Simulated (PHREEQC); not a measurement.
PHREEQC input (ion-association model, phreeqc.dat):

```
SOLUTION 1
  temp 25
  units mmol/kgw
  pH 7 charge
  F 1.262
  Na 1.2
  N(-3) 0.031
  C(4) 1 CO2(g) -3.4
END
```

Output (species under 1e-12 mol/kgw left out):

```
Initial solution 1.

-----------------------------Solution composition------------------------------

	Elements           Molality       Moles

	C(4)              1.411e-05   1.411e-05  Equilibrium with CO2(g)
	F                 1.262e-03   1.262e-03
	N(-3)             3.100e-05   3.100e-05
	Na                1.200e-03   1.200e-03

----------------------------Description of solution----------------------------

                                       pH  =   4.953      Charge balance
                                       pe  =   4.000
    Specific Conductance (µS/cm,  25°C)  = 130
                        Density (g/cm³)  =   0.99710
                               Volume (L)  =   1.00296
                        Activity of water  =   1.000
                 Ionic strength (mol/kgw)  =   1.242e-03
                       Mass of water (kg)  =   1.000e+00
                 Total alkalinity (eq/kg)  =  -3.100e-05
                       Total CO2 (mol/kg)  =   1.411e-05
                       Temperature (°C)  =  25.00
                  Electrical balance (eq)  =   2.251e-15
 Percent error, 100*(Cat-|An|)/(Cat+|An|)  =   0.00
                               Iterations  =  10
                                  Total H  = 1.110126e+02
                                  Total O  = 5.550625e+01

----------------------------Distribution of species----------------------------

                                               Log       Log       Log    mole V
   Species          Molality    Activity  Molality  Activity     Gamma  cm³/mol

   H+              1.156e-05   1.113e-05    -4.937    -4.953    -0.016      0.00
   OH-             9.459e-10   9.090e-10    -9.024    -9.041    -0.017     -4.10
   H2O             5.551e+01   1.000e+00     1.744    -0.000     0.000     18.07
C(4)          1.411e-05
   CO2             1.354e-05   1.355e-05    -4.868    -4.868     0.000     34.43
   HCO3-           5.626e-07   5.411e-07    -6.250    -6.267    -0.017     24.69
   NaHCO3          3.507e-10   3.508e-10    -9.455    -9.455     0.000      1.80
   (CO2)2          3.367e-12   3.368e-12   -11.473   -11.473     0.000     68.87
   CO3-2           2.663e-12   2.279e-12   -11.575   -11.642    -0.068     -5.26
F             1.262e-03
   F-              1.241e-03   1.193e-03    -2.906    -2.923    -0.017     -1.31
   HF              1.991e-05   1.992e-05    -4.701    -4.701     0.000     12.50
   NaF             7.911e-07   7.914e-07    -6.102    -6.102     0.000      7.26
   HF2-            9.482e-08   9.115e-08    -7.023    -7.040    -0.017     22.06
N(-3)         3.100e-05
   NH4+            3.100e-05   2.978e-05    -4.509    -4.526    -0.017     17.97
   NH3             1.524e-09   1.524e-09    -8.817    -8.817     0.000     24.42
Na            1.200e-03
   Na+             1.199e-03   1.153e-03    -2.921    -2.938    -0.017     -1.47
   NaF             7.911e-07   7.914e-07    -6.102    -6.102     0.000      7.26
   NaHCO3          3.507e-10   3.508e-10    -9.455    -9.455     0.000      1.80

------------------------------Saturation indices-------------------------------

  Phase               SI** log IAP   log K(298 K,   1 atm)

  CO2(g)           -3.40     -4.87   -1.47  CO2	 Pressure   0.0 atm, phi 1.000
  H2(g)           -17.96    -21.06   -3.10  H2
  H2O(g)           -1.50     -0.00    1.50  H2O
  NH3(g)          -10.61     -8.82    1.80  NH3
  O2(g)           -47.37    -50.27   -2.89  O2

**For a gas, SI = log10(fugacity). Fugacity = pressure * phi / 1 atm.
  For ideal gases, phi = 1.
```

This is a speciation only: nothing precipitates in the calculation. Rows of some solids may be left out of the saturation table. The pe isn't typed and stays at its default of 4, so the indices of metals, sulfur and redox gases mean little.
